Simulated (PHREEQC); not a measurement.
PHREEQC input (ion-association model, phreeqc.dat):

```
SOLUTION 1
  temp 25
  units mol/kgw
  pH 7 charge
  P 0.14
  K 0.14
  Na 0.00024
END
```

Output (species under 1e-10 mol/kgw left out):

```
Initial solution 1.

-----------------------------Solution composition------------------------------

	Elements           Molality       Moles

	K                 1.400e-01   1.400e-01
	Na                2.400e-04   2.400e-04
	P                 1.400e-01   1.400e-01

----------------------------Description of solution----------------------------

                                       pH  =   4.529      Charge balance
                                       pe  =   4.000
    Specific Conductance (µS/cm,  25°C)  = 12018
                        Density (g/cm³)  =   1.01000
                               Volume (L)  =   1.00897
                        Activity of water  =   0.995
                 Ionic strength (mol/kgw)  =   1.409e-01
                       Mass of water (kg)  =   1.000e+00
                 Total alkalinity (eq/kg)  =   2.400e-04
                       Temperature (°C)  =  25.00
                  Electrical balance (eq)  =   4.910e-14
 Percent error, 100*(Cat-|An|)/(Cat+|An|)  =   0.00
                               Iterations  =  12
                                  Total H  = 1.112922e+02
                                  Total O  = 5.606622e+01

----------------------------Distribution of species----------------------------

                                               Log       Log       Log    mole V
   Species          Molality    Activity  Molality  Activity     Gamma  cm³/mol

   H+              3.642e-05   2.955e-05    -4.439    -4.529    -0.091      0.00
   OH-             4.638e-10   3.409e-10    -9.334    -9.467    -0.134     -3.63
   H2O             5.551e+01   9.952e-01     1.744    -0.002     0.000     18.07
K             1.400e-01
   K+              1.399e-01   1.034e-01    -0.854    -0.986    -0.132      9.29
   KHPO4-          5.878e-05   4.511e-05    -4.231    -4.346    -0.115     38.59
Na            2.400e-04
   Na+             2.399e-04   1.837e-04    -3.620    -3.736    -0.116     -1.02
   NaHPO4-         1.045e-07   8.020e-08    -6.981    -7.096    -0.115     43.62
P             1.400e-01
   H2PO4-          1.388e-01   1.065e-01    -0.858    -0.972    -0.115     33.69
   HPO4-2          6.663e-04   2.239e-04    -3.176    -3.650    -0.474      8.01
   H3PO4           4.488e-04   4.636e-04    -3.348    -3.334     0.014     47.41
   KHPO4-          5.878e-05   4.511e-05    -4.231    -4.346    -0.115     38.59
   NaHPO4-         1.045e-07   8.020e-08    -6.981    -7.096    -0.115     43.62

------------------------------Saturation indices-------------------------------

  Phase               SI** log IAP   log K(298 K,   1 atm)

  H2(g)           -17.11    -20.21   -3.10  H2
  H2O(g)           -1.50     -0.00    1.50  H2O
  O2(g)           -49.07    -51.97   -2.89  O2

**For a gas, SI = log10(fugacity). Fugacity = pressure * phi / 1 atm.
  For ideal gases, phi = 1.
```

This is a speciation only: nothing precipitates in the calculation. Rows of some solids may be left out of the saturation table. The pe isn't typed and stays at its default of 4, so the indices of metals, sulfur and redox gases mean little.
